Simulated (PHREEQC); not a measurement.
Model water analysis in mg/L, 25 °C, pH 6.99, pe 1.2:

```csv
constituent,mg/L
Na,151
K,7.93
Ca,35.7
Mg,0.807
Cl,74.9
S(6) as SO4,71.6
Alkalinity as HCO3,305
B,0.743
Ba,2.75
Si as SiO2,0.111
Br,0.25
```

Na is adjusted to close the charge balance.
Valence states are taken as typed.

Model: ion-association model, phreeqc.dat, run in PHREEQC.

### Question
The ionic strength comes out as 0.00999 mol/kgw. What activity coefficients do HCO3-, Ca+2, CO3-2, Cl-, Ba+2 get?

### Answer
HCO3- 0.91, Ca+2 0.67, CO3-2 0.67, Cl- 0.90, Ba+2 0.66.

No solid was allowed to form. The solution is supersaturated, for example in Barite, so a real one may precipitate; this is no full list.
